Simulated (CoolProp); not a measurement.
A single-stage vapour-compression cycle with acetone: evaporating at 310.15 K (dew point), condensing at 358.15 K (bubble point), superheat 5 K, subcooling 5 K, compressor efficiency 0.9, no pressure losses. Each further row changes one setting.

Computed with CoolProp (reference Helmholtz-energy equation of state, Lemmon 2006). It is a short technical equation, of lower accuracy than the large ones.

```json
[
 {"case": "as stated", "cooling COP": "5.20", "pressure ratio": "4.94", "discharge temperature (K)": "379.3", "refrigerating effect (kJ/kg)": "433", "volumetric capacity (kJ/m³)": "499"},
 {"case": "evaporating temperature 315.15 K", "cooling COP": "5.99", "pressure ratio": "4.07", "discharge temperature (K)": "376.9", "refrigerating effect (kJ/kg)": "439", "volumetric capacity (kJ/m³)": "606"},
 {"case": "condensing temperature 353.15 K", "cooling COP": "5.90", "pressure ratio": "4.28", "discharge temperature (K)": "373.3", "refrigerating effect (kJ/kg)": "444", "volumetric capacity (kJ/m³)": "512"},
 {"case": "subcooling 10 K", "cooling COP": "5.34", "pressure ratio": "4.94", "discharge temperature (K)": "379.3", "refrigerating effect (kJ/kg)": "444", "volumetric capacity (kJ/m³)": "512"},
 {"case": "superheat 15 K", "cooling COP": "5.19", "pressure ratio": "4.94", "discharge temperature (K)": "389.6", "refrigerating effect (kJ/kg)": "447", "volumetric capacity (kJ/m³)": "497"},
 {"case": "compressor efficiency 0.8", "cooling COP": "4.62", "pressure ratio": "4.94", "discharge temperature (K)": "385.4", "refrigerating effect (kJ/kg)": "433", "volumetric capacity (kJ/m³)": "499"}
]
```
